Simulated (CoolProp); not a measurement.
The fluid at 298.15 K and 0.537 MPa (liquid) is heated at constant pressure to 426.7 K. The same conditions are run with several fluids, on thermodynamics alone (safety and materials aside).

Model: reference Helmholtz-energy equation of state of each fluid (1-butene: Lemmon 2005; neopentane: Lemmon 2006; toluene: Lemmon 2006; 1,2-dichloroethane: Thol 2015; decamethylcyclopentasiloxane (D5): Thol 2019), in CoolProp.

| fluid | heat (kJ/kg) | final phase | final density (kg/m³) |
|---|---|---|---|
| 1-butene | 592 | gas | … |
| neopentane | 556 | gas | … |
| toluene | 248 | liquid | … |
| 1,2-dichloroethane | 458 | gas | 16.5 |
| decamethylcyclopentasiloxane (D5) | 231 | liquid | 816 |

Question: Fill in the missing entries.

Answer: 
- 1-butene, final density (kg/m³): 8.90
- neopentane, final density (kg/m³): 11.6
- toluene, final density (kg/m³): 733
